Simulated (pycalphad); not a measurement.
CALPHAD calculation (pycalphad, COST 507 light-alloy database (1999)), 1 atm. The data set is of 1999 and partly superseded. Amounts are mole fractions of atoms. Kinetics are ignored, which matters at the lower temperatures.

Question: Give the equilibrium state of Zr-12.55Si (wt.%) at 1727 °C.

Answer: 
```
T = 2000.00 K, P = 101325 Pa, N = 1 mol of atoms
G = -183159 J/mol, H = -22849 J/mol, S = 80.15 J/(mol K)  (SER reference)
chemical potentials (J/mol): Zr -147644, Si -259326
phase             fraction      x(Zr)      x(Si)
SIZR2               0.9239     0.6667     0.3333
LIQUID              0.0761     0.8680     0.1320
```

Question: Give the equilibrium state of Zr-12.55Si (wt.%) at 287 °C.

Answer: SIZR2, fraction 0.816, with 13.3 Si wt.%; SIZR3, fraction 0.184, with 9.3 Si wt.%.

Database names, with the compositions (at.%) that they take in these runs: SIZR2: Zr 67 Si 33; SIZR3: Zr 75 Si 25.
